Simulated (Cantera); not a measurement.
Input (Python, Cantera) and output of one run.

```python
import numpy as np
import cantera as ct

gas_names = """
    C CF CF2 CF3 CF4 CH CHF3 CH2 CH2F2 CH3 CH3F CH4 C2 C2F2 C2F4 C2H C2HF C2H2,acetylene C2H2,vinylidene
    C2H3,vinyl C2H4 C2H5 C2H6 C3 C3H3,propargyl C3H4,allene C3H4,propyne C3H4,cyclo- C3H5,allyl
    C3H6,propylene C3H6,cyclo- C3H7,n-propyl C3H7,i-propyl C3H8 C4 C4H2 C4H4,1,3-cyclo- C4H6,butadiene
    C4H6,2-butyne C4H6,cyclo- C4H8,1-butene C4H8,cis2-buten C4H8,tr2-butene C4H8,isobutene C4H8,cyclo-
    C4H9,n-butyl C4H9,i-butyl C4H9,s-butyl C4H9,t-butyl C4H10,isobutane C4H10,n-butane C5 C5H6,1,3cyclo-
    C5H8,cyclo- C5H10,1-pentene C5H10,cyclo- C5H11,pentyl C5H11,t-pentyl C5H12,n-pentane C5H12,i-pentane
    CH3C(CH3)2CH3 C6H2 C6H5,phenyl C6H6 C6H10,cyclo- C6H12,1-hexene C6H12,cyclo- C6H13,n-hexyl
    C7H7,benzyl C7H8 C7H14,1-heptene C7H15,n-heptyl C7H16,n-heptane C8H8,styrene C8H10,ethylbenz
    C8H16,1-octene C8H17,n-octyl C8H18,isooctane C8H18,n-octane C9H19,n-nonyl C10H8,naphthale
    C10H21,n-decyl C12H9,o-bipheny C12H10,bipheny F F2 H HF H2 H2F2 H3F3 H4F4 H5F5 H6F6 H7F7
""".split()
cond_names = """
    C(gr) C6H6(L) C7H8(L) C8H18(L),n-octa
""".split()


def load(file, names, dense=False):
    # The tables refer to 1 bar. Condensed volumes are neglected.
    table = {s.name: s for s in ct.Species.list_from_file(file)}
    out = []
    for n in names:
        d = dict(table[n].input_data)
        d["thermo"] = dict(d["thermo"], **{"reference-pressure": 1e5})
        if dense:
            d["equation-of-state"] = {"model": "constant-volume", "density": "1e6 g/cm^3"}
        out.append(ct.Species.from_dict(d))
    return out


gas = ct.Solution(thermo="ideal-gas", species=load("nasa_gas.yaml", gas_names))
cond = {s.name: ct.Solution(thermo="fixed-stoichiometry", species=[s], name=s.name)
        for s in load("nasa_condensed.yaml", cond_names, dense=True)}
atoms = {
    'CH3F': {'C': 1, 'H': 3, 'F': 1},
    'H2': {'H': 2},
    'F2': {'F': 2},
}
top_T = {'C(gr)': 4500}  # K; cautious upper limits of use, not melting points


def equilibrate(T, P, feed):
    n = {}
    for name, mol in feed.items():
        for a, k in atoms[name].items():
            n[a] = n.get(a, 0.0) + k * mol
    gas.TPX = T, P, n
    mass = sum(n.values()) * gas.mean_molecular_weight
    gas.equilibrate("TP")
    valid = [c for c in cond.values() if c.min_temp <= T <= top_T.get(c.name, c.max_temp)]
    mix = ct.Mixture([(gas, mass / gas.mean_molecular_weight)] + [(c, 0.0) for c in valid])
    mix.T, mix.P = T, P
    mix.equilibrate("TP", solver="vcs", rtol=1e-11, max_steps=5000)
    return mix


results = []
feed = {'CH3F': 1, 'H2': 1.9, 'F2': 0.053}  # mol
P = 270  # Pa
for T in [1875, 2075, 2275, 2475, 2675, 2875, 3075, 3275]:
    mix = equilibrate(T, P, feed)
    results.append((T, P, feed, dict(zip(mix.species_names, mix.species_moles))))
    x = sorted(zip(gas.X, gas.species_names), reverse=True)
    print(f"T = {T:g} K  P = {P:g} Pa  gas = {mix.phase_moles(0):.4g} mol")
    print("   x: " + "  ".join(f"{s} {v:.3e}" for v, s in x if v > 1e-05))
    print("   condensed (mol): " + ("  ".join(f"{mix.phase(i).name} {mix.phase_moles(i):.4g}"
          for i in range(1, mix.n_phases) if mix.phase_moles(i) > 1e-12) or "none"))
```

Output:

```
T = 1875 K  P = 270 Pa  gas = 3.974 mol
   x: H2 7.108e-01  HF 2.783e-01  H 1.064e-02  C2H2,acetylene 2.252e-04
   condensed (mol): C(gr) 0.9982
T = 2075 K  P = 270 Pa  gas = 4.039 mol
   x: H2 6.829e-01  HF 2.739e-01  H 4.236e-02  C2H2,acetylene 8.474e-04
   condensed (mol): C(gr) 0.9931
T = 2275 K  P = 270 Pa  gas = 4.222 mol
   x: H2 6.083e-01  HF 2.619e-01  H 1.274e-01  C2H2,acetylene 2.317e-03  F 6.024e-05  C2H 2.056e-05
   condensed (mol): C(gr) 0.9801
T = 2475 K  P = 270 Pa  gas = 4.638 mol
   x: H2 4.622e-01  H 2.944e-01  HF 2.382e-01  C2H2,acetylene 4.495e-03  F 2.968e-04  C2H 1.949e-04  C3 1.243e-04  C 4.356e-05  C4H2 1.804e-05  C2 1.140e-05
   condensed (mol): C(gr) 0.954
T = 2675 K  P = 270 Pa  gas = 5.355 mol
   x: H 5.150e-01  H2 2.684e-01  HF 2.052e-01  C2H2,acetylene 5.778e-03  C3 2.332e-03  F 1.260e-03  C2H 1.125e-03  C 5.831e-04  C2 2.222e-04  CF 6.787e-05  C4H2 5.165e-05  C5 1.415e-05  CH 1.286e-05
   condensed (mol): C(gr) 0.881
T = 2875 K  P = 270 Pa  gas = 6.353 mol
   x: H 6.711e-01  HF 1.686e-01  H2 1.086e-01  C3 2.870e-02  C 5.424e-03  F 5.090e-03  C2H2,acetylene 4.625e-03  C2H 4.071e-03  C2 2.844e-03  CF 4.487e-04  C5 3.538e-04  C4H2 8.207e-05  C4 6.687e-05  CH 5.172e-05  C2H2,vinylidene 1.079e-05
   condensed (mol): C(gr) 0.2534
T = 3075 K  P = 270 Pa  gas = 7.084 mol
   x: H 7.431e-01  HF 1.361e-01  H2 3.814e-02  C3 3.296e-02  C 1.911e-02  F 1.874e-02  C2 6.693e-03  C2H 2.811e-03  CF 1.281e-03  C2H2,acetylene 7.561e-04  C5 1.941e-04  CH 7.722e-05  C4 6.972e-05
   condensed (mol): none
T = 3275 K  P = 270 Pa  gas = 7.686 mol
   x: H 7.652e-01  HF 9.108e-02  F 5.058e-02  C 4.682e-02  C3 1.977e-02  H2 1.347e-02  C2 9.318e-03  CF 2.237e-03  C2H 1.257e-03  C2H2,acetylene 8.996e-05  CH 8.379e-05  C5 4.017e-05  C4 3.135e-05
   condensed (mol): none
```

These are equilibrium values from Cantera (NASA tables, ideal gas, pure condensed phases), not measurements of a reactor.
